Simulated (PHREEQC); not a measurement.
PHREEQC input (ion-association model, phreeqc.dat):

```
SOLUTION 1
  temp 25
  units mol/kgw
  pH 7 charge
  N(5) 0.054
  Pb 0.027
  Cl 0.0027
  Na 0.0027
END
```

Output (species under 1e-10 mol/kgw left out):

```
Initial solution 1.

-----------------------------Solution composition------------------------------

	Elements           Molality       Moles

	Cl                2.700e-03   2.700e-03
	N(5)              5.400e-02   5.400e-02
	Na                2.700e-03   2.700e-03
	Pb                2.700e-02   2.700e-02

----------------------------Description of solution----------------------------

                                       pH  =   4.720      Charge balance
                                       pe  =   4.000
    Specific Conductance (µS/cm,  25°C)  = 5295
                        Density (g/cm³)  =   1.00495
                               Volume (L)  =   1.00413
                        Activity of water  =   0.999
                 Ionic strength (mol/kgw)  =   7.066e-02
                       Mass of water (kg)  =   1.000e+00
                 Total alkalinity (eq/kg)  =  -2.232e-12
                       Temperature (°C)  =  25.00
                  Electrical balance (eq)  =  -7.632e-11
 Percent error, 100*(Cat-|An|)/(Cat+|An|)  =  -0.00
                               Iterations  =   6
                                  Total H  = 1.110125e+02
                                  Total O  = 5.566824e+01

----------------------------Distribution of species----------------------------

                                               Log       Log       Log    mole V
   Species          Molality    Activity  Molality  Activity     Gamma  cm³/mol

   H+              2.269e-05   1.905e-05    -4.644    -4.720    -0.076      0.00
   OH-             6.739e-10   5.306e-10    -9.171    -9.275    -0.104     -3.81
   H2O             5.551e+01   9.986e-01     1.744    -0.001     0.000     18.07
Cl            2.700e-03
   Cl-             2.026e-03   1.603e-03    -2.693    -2.795    -0.102     18.29
   PbCl+           6.710e-04   5.375e-04    -3.173    -3.270    -0.096      8.09
   PbCl2           1.344e-06   1.366e-06    -5.872    -5.865     0.007     34.97
   PbCl3-          2.171e-09   1.739e-09    -8.663    -8.760    -0.096     66.17
N(5)          5.400e-02
   NO3-            4.815e-02   3.760e-02    -1.317    -1.425    -0.107     29.72
   PbNO3+          5.847e-03   4.684e-03    -2.233    -2.329    -0.096     (0)
Na            2.700e-03
   Na+             2.700e-03   2.174e-03    -2.569    -2.663    -0.094     -1.16
Pb            2.700e-02
   Pb+2            2.045e-02   8.422e-03    -1.689    -2.075    -0.385    -14.94
   PbNO3+          5.847e-03   4.684e-03    -2.233    -2.329    -0.096     (0)
   PbCl+           6.710e-04   5.375e-04    -3.173    -3.270    -0.096      8.09
   Pb2OH+3         1.194e-05   1.623e-06    -4.923    -5.790    -0.867     (0)
   PbOH+           1.075e-05   8.609e-06    -4.969    -5.065    -0.096     (0)
   PbCl2           1.344e-06   1.366e-06    -5.872    -5.865     0.007     34.97
   PbCl3-          2.171e-09   1.739e-09    -8.663    -8.760    -0.096     66.17
   Pb(OH)2         1.728e-10   1.756e-10    -9.763    -9.756     0.007     (0)

------------------------------Saturation indices-------------------------------

  Phase               SI** log IAP   log K(298 K,   1 atm)

  H2(g)           -17.49    -20.59   -3.10  H2
  H2O(g)           -1.50     -0.00    1.50  H2O
  Halite           -7.03     -5.46    1.57  NaCl
  O2(g)           -48.31    -51.20   -2.89  O2
  Pb(OH)2          -0.79      7.36    8.15  Pb(OH)2

**For a gas, SI = log10(fugacity). Fugacity = pressure * phi / 1 atm.
  For ideal gases, phi = 1.
```

This is a speciation only: nothing precipitates in the calculation. Complexes and solids missing from the database can't appear. Rows of some solids may be left out of the saturation table. The pe isn't typed and stays at its default of 4, so the indices of metals, sulfur and redox gases mean little. The printed conductance leaves out ions that have no diffusion coefficient in the database.
